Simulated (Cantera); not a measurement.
An adiabatic, constant-pressure homogeneous reactor starts with C2H4 : O2 : N2 = 1 : 4.17 : 15.7 (molar parts), equivalence ratio 0.72, at 1275 K and 0.380 bar. Integrator tolerance rtol = 1e-08.

Model: GRI-Mech 3.0 (53 species, 325 reactions), integrated in Cantera. GRI-Mech 3.0 was tuned for natural gas; its chemistry of ethylene as a main component is partial and can be far from experiment.

Q: What does this change do: pressure from 0.380 bar to 5.00 bar?

A: 
```json
[
 {"quantity": "time of steepest temperature rise", "before": "0.292 ms", "after": "0.124 ms"},
 {"quantity": "temperature at 8.00 s", "before": "2539 K", "after": "2663 K"},
 {"quantity": "equilibrium temperature", "before": "2539 K", "after": "2663 K"},
 {"quantity": "x(C2H4) at 8.00 s", "before": "<1e-12 (gas-phase equilibrium <1e-12)", "after": "<1e-12 (gas-phase equilibrium <1e-12)"},
 {"quantity": "x(O2) at 8.00 s", "before": "0.0559 (gas-phase equilibrium 0.0559)", "after": "0.0519 (gas-phase equilibrium 0.0519)"},
 {"quantity": "x(H) at 8.00 s", "before": "0.00308 (gas-phase equilibrium 0.00308)", "after": "0.00103 (gas-phase equilibrium 0.00103)"},
 {"quantity": "x(HO2) at 8.00 s", "before": "4.14e-6 (gas-phase equilibrium 4.14e-6)", "after": "1.04e-5 (gas-phase equilibrium 1.04e-5)"},
 {"quantity": "x(HCO) at 8.00 s", "before": "3.50e-9 (gas-phase equilibrium 3.50e-9)", "after": "7.74e-9 (gas-phase equilibrium 7.74e-9)"}
]
```
